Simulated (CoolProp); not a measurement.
Acetone at 298.15 K and 9.85 MPa is throttled through a valve to 0.869 MPa with no heat exchange. Each further row changes one setting.

Values from CoolProp's reference Helmholtz-energy equation of state, Lemmon 2006. It is a short technical equation, of lower accuracy than the large ones.

| case | temperature change (K) | final density (kg/m³) |
|---|---|---|
| as stated | +3.1 | 782 |
| outlet pressure 0.261 MPa | +3.3 | 781 |
| outlet pressure 1.13 MPa | +3.1 | 782 |
